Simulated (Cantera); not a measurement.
A closed system holds: 1 mol acetone, 0.011 mol O2, 1.1 mol H2, at 1148 K and 18000 Torr.

These are equilibrium values from Cantera (NASA tables, ideal gas, pure condensed phases), not measurements of a reactor. Candidate condensed phases: C, C6H6, C7H8, C8H18, H2O; 110 gas species. The feed counts by its element totals alone. Rates play no part.

Base state: H2 0.572, CH4 0.187, CO 0.134, H2O 0.0886, CO2 0.0176, C2H6 3.37e-5 (mole fractions); condensed: C(graphite).

Problem. What changes in the equilibrium state with this change: acetone replaced by toluene?

Solution. 
```json
[
 {"species": "H2", "before": "0.572", "after": "0.708"},
 {"species": "CH4", "before": "0.187", "after": "0.286"},
 {"species": "CO", "before": "0.134", "after": "0.00304"},
 {"species": "CO2", "before": "0.0176", "after": "9.01e-6"},
 {"species": "H2O", "before": "0.0886", "after": "0.00248"},
 {"species": "C2H6", "before": "3.37e-5", "after": "6.38e-5"},
 {"species": "C2H4", "before": "8.33e-6", "after": "1.27e-5"},
 {"species": "C(graphite), mol", "before": "1.66", "after": "5.85"}
]
```
